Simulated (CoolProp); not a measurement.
The fluid at 354.81 K and 0.325 MPa (stagnation) flows isentropically through a choked orifice. The same conditions are run with several fluids, on thermodynamics alone (safety and materials aside).

The numbers come from the reference Helmholtz-energy equation of state of each fluid (R1234ze(Z): Akasaka 2019; R13: Platzer 1990; R1233zd(E): Akasaka 2022; R410A: Lemmon 2003; R1224YDZ: Akasaka 2023) in CoolProp. The equations of Platzer and Polt are older, rougher fits. Blends and air are pseudo-pure fits.

```
fluid       throat to inlet pressure ratio  mass flux (kg/(m² s))  throat temperature (K)
----------  ------------------------------  ---------------------  ----------------------
R1234ze(Z)                             [?]                   1290                   338.8
R13                                    [?]                   1230                   332.7
R1233zd(E)                             [?]                   1380                     [?]
R410A                                  [?]                   1040                     [?]
R1224YDZ                             0.598                   1470                     [?]
```

**Question.** Fill in the missing entries.

**Answer.** 
- R1234ze(Z), throat to inlet pressure ratio: 0.594
- R13, throat to inlet pressure ratio: 0.579
- R1233zd(E), throat to inlet pressure ratio: 0.596
- R1233zd(E), throat temperature (K): 340.0
- R410A, throat to inlet pressure ratio: 0.575
- R410A, throat temperature (K): 329.3
- R1224YDZ, throat temperature (K): 341.5
